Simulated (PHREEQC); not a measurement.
PHREEQC input (ion-association model, phreeqc.dat):

```
SOLUTION 1
  temp 25
  units mmol/kgw
  pH 7 charge
  N(-3) 15
  C(4) 0.35
  K 0.35
END
```

Output (species under 1e-10 mol/kgw left out):

```
Initial solution 1.

-----------------------------Solution composition------------------------------

	Elements           Molality       Moles

	C(4)              3.500e-04   3.500e-04
	K                 3.500e-04   3.500e-04
	N(-3)             1.500e-02   1.500e-02

----------------------------Description of solution----------------------------

                                       pH  =  10.601      Charge balance
                                       pe  =   4.000
    Specific Conductance (µS/cm,  25°C)  = 190
                        Density (g/cm³)  =   0.99698
                               Volume (L)  =   1.00333
                        Activity of water  =   1.000
                 Ionic strength (mol/kgw)  =   1.244e-03
                       Mass of water (kg)  =   1.000e+00
                 Total alkalinity (eq/kg)  =   1.535e-02
                       Total CO2 (mol/kg)  =   3.500e-04
                       Temperature (°C)  =  25.00
                  Electrical balance (eq)  =  -5.139e-17
 Percent error, 100*(Cat-|An|)/(Cat+|An|)  =  -0.00
                               Iterations  =   8
                                  Total H  = 1.110586e+02
                                  Total O  = 5.550769e+01

----------------------------Distribution of species----------------------------

                                               Log       Log       Log    mole V
   Species          Molality    Activity  Molality  Activity     Gamma  cm³/mol

   OH-             4.200e-04   4.036e-04    -3.377    -3.394    -0.017     -4.10
   H2O             5.551e+01   9.997e-01     1.744    -0.000     0.000     18.07
C(4)          3.500e-04
   CO3-2           2.372e-04   2.029e-04    -3.625    -3.693    -0.068     -5.26
   HCO3-           1.128e-04   1.085e-04    -3.948    -3.965    -0.017     24.69
   CO2             6.116e-09   6.118e-09    -8.214    -8.213     0.000     34.43
K             3.500e-04
   K+              3.500e-04   3.364e-04    -3.456    -3.473    -0.017      9.01
N(-3)         1.500e-02
   NH3             1.434e-02   1.435e-02    -1.843    -1.843     0.000     24.42
   NH4+            6.571e-04   6.312e-04    -3.182    -3.200    -0.017     17.97

------------------------------Saturation indices-------------------------------

  Phase               SI** log IAP   log K(298 K,   1 atm)

  CO2(g)           -6.75     -8.21   -1.47  CO2
  H2(g)           -29.25    -32.35   -3.10  H2
  H2O(g)           -1.50     -0.00    1.50  H2O
  NH3(g)           -3.64     -1.84    1.80  NH3
  O2(g)           -24.78    -27.68   -2.89  O2

**For a gas, SI = log10(fugacity). Fugacity = pressure * phi / 1 atm.
  For ideal gases, phi = 1.
```

No solid was allowed to form. Rows of some solids may be left out of the saturation table. The pe isn't typed and stays at its default of 4, so the indices of metals, sulfur and redox gases mean little.
